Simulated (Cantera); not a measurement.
Input (Python, Cantera) and output of one run.

```python
import numpy as np
import cantera as ct

gas_names = """
    O3 F O2
""".split()
cond_names = """
    Ca(a) Ca(b) Ca(L) CaO(s) CaO(L) CaF2(a) CaF2(b) CaF2(L)
""".split()


# ... load() reads the species with a 1 bar reference pressure and builds the phases ...
species = {s.name: s for s in load("nasa_gas.yaml", gas_names) + load("nasa_condensed.yaml", cond_names)}
# Each term lists the table entries of one substance; the one whose range holds T is used.
reactions = {
    '3 Ca + O3(g) = 3 CaO':
        [(-3, ['Ca(a)', 'Ca(b)', 'Ca(L)']), (-1, ['O3']), (3, ['CaO(s)', 'CaO(L)'])],
    '2 CaO + 4 F(g) = O2(g) + 2 CaF2':
        [(-2, ['CaO(s)', 'CaO(L)']), (-4, ['F']), (1, ['O2']), (2, ['CaF2(a)', 'CaF2(b)', 'CaF2(L)'])],
}


def pick(names, T):
    return next(species[n] for n in names if species[n].thermo.min_temp <= T <= species[n].thermo.max_temp)


results = []
for label, terms in reactions.items():
    print(label)
    print("     T/K   dH/kJ  dS/(J/K)   dG/kJ   log10 K")
    for T in [1750, 1800, 1850, 1900, 1950]:
        used = [(nu, pick(names, T)) for nu, names in terms]
        dH = sum(nu * s.thermo.h(T) for nu, s in used) / 1e6
        dS = sum(nu * s.thermo.s(T) for nu, s in used) / 1e3
        dG = dH - T * dS / 1e3
        logK = -dG * 1e6 / (ct.gas_constant * T * np.log(10))
        results.append((label, T, dH, dS, dG, logK, [s.name for _, s in used]))
        print(f"{T:8g} {dH:8.1f} {dS:8.1f} {dG:8.1f} {logK:8.2f}")
```

It prints:

```
3 Ca + O3(g) = 3 CaO
     T/K   dH/kJ  dS/(J/K)   dG/kJ   log10 K
    1750  -2069.8   -266.1  -1604.1    47.88
    1800  -2070.1   -266.2  -1590.8    46.16
    1850  -2070.3   -266.4  -1577.5    44.54
    1900  -2070.6   -266.6  -1564.2    43.00
    1950  -2071.0   -266.7  -1550.8    41.54
2 CaO + 4 F(g) = O2(g) + 2 CaF2
     T/K   dH/kJ  dS/(J/K)   dG/kJ   log10 K
    1750  -1385.9   -296.2   -867.5    25.89
    1800  -1384.0   -295.2   -852.7    24.74
    1850  -1382.1   -294.1   -838.0    23.66
    1900  -1380.2   -293.1   -823.3    22.63
    1950  -1378.4   -292.1   -808.7    21.66
```

Source: NASA polynomial tables (part measured, part estimated), evaluated in Cantera. Condensed species are held in their standard states even where they would react or evaporate.
